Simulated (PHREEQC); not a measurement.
PHREEQC input (ion-association model, phreeqc.dat):

```
SOLUTION 1
  temp 40
  units mol/kgw
  pH 7 charge
  Cl 0.30127
  Zn 0.15
  K 0.001
END
```

Output (species under 1e-12 mol/kgw left out):

```
Initial solution 1.

-----------------------------Solution composition------------------------------

	Elements           Molality       Moles

	Cl                3.013e-01   3.013e-01
	K                 1.000e-03   1.000e-03
	Zn                1.500e-01   1.500e-01

----------------------------Description of solution----------------------------

                                       pH  =   3.680      Charge balance
                                       pe  =   4.000
    Specific Conductance (µS/cm,  40°C)  = 28417
                        Density (g/cm³)  =   1.01026
                               Volume (L)  =   1.01016
                        Activity of water  =   0.993
                 Ionic strength (mol/kgw)  =   3.689e-01
                       Mass of water (kg)  =   1.000e+00
                 Total alkalinity (eq/kg)  =  -2.700e-04
                       Temperature (°C)  =  40.00
                  Electrical balance (eq)  =   2.619e-12
 Percent error, 100*(Cat-|An|)/(Cat+|An|)  =   0.00
                               Iterations  =   8
                                  Total H  = 1.110127e+02
                                  Total O  = 5.550622e+01

----------------------------Distribution of species----------------------------

                                               Log       Log       Log    mole V
   Species          Molality    Activity  Molality  Activity     Gamma  cm³/mol

   H+              2.712e-04   2.089e-04    -3.567    -3.680    -0.113      0.00
   OH-             2.140e-10   1.392e-10    -9.670    -9.856    -0.187     -2.76
   H2O             5.551e+01   9.931e-01     1.744    -0.003     0.000     18.16
Cl            3.013e-01
   Cl-             2.552e-01   1.695e-01    -0.593    -0.771    -0.178     18.88
   ZnCl+           3.317e-02   2.210e-02    -1.479    -1.656    -0.176     -3.04
   ZnCl2           3.814e-03   4.152e-03    -2.419    -2.382     0.037     77.90
   ZnCl3-          1.291e-03   8.602e-04    -2.889    -3.065    -0.176     15.82
   ZnCl4-2         3.531e-04   8.182e-05    -3.452    -4.087    -0.635    150.53
   ZnOHCl          6.323e-07   6.884e-07    -6.199    -6.162     0.037     (0)
K             1.000e-03
   K+              1.000e-03   6.587e-04    -3.000    -3.181    -0.181      9.88
Zn            1.500e-01
   Zn+2            1.114e-01   2.581e-02    -0.953    -1.588    -0.635    -25.03
   ZnCl+           3.317e-02   2.210e-02    -1.479    -1.656    -0.176     -3.04
   ZnCl2           3.814e-03   4.152e-03    -2.419    -2.382     0.037     77.90
   ZnCl3-          1.291e-03   8.602e-04    -2.889    -3.065    -0.176     15.82
   ZnCl4-2         3.531e-04   8.182e-05    -3.452    -4.087    -0.635    150.53
   ZnOHCl          6.323e-07   6.884e-07    -6.199    -6.162     0.037     (0)
   ZnOH+           5.486e-07   3.974e-07    -6.261    -6.401    -0.140     (0)
   Zn(OH)2         6.744e-12   7.342e-12   -11.171   -11.134     0.037     (0)

------------------------------Saturation indices-------------------------------

  Phase               SI** log IAP   log K(313 K,   1 atm)

  H2(g)           -15.44    -18.57   -3.13  H2
  H2O(g)           -1.14     -0.00    1.14  H2O
  O2(g)           -47.65    -50.63   -2.98  O2
  Sylvite          -4.92     -3.95    0.97  KCl
  Zn(OH)2(e)       -5.73      5.77   11.50  Zn(OH)2

**For a gas, SI = log10(fugacity). Fugacity = pressure * phi / 1 atm.
  For ideal gases, phi = 1.
```

This is a speciation only: nothing precipitates in the calculation. Complexes and solids missing from the database can't appear. Away from 25 °C the constants follow the database's enthalpies or fits; those with neither stay at their 25 °C values. Rows of some solids may be left out of the saturation table. The pe isn't typed and stays at its default of 4, so the indices of metals, sulfur and redox gases mean little. The printed conductance leaves out ions that have no diffusion coefficient in the database. Solids whose constants lack an enthalpy keep their 25 °C log K in the table.
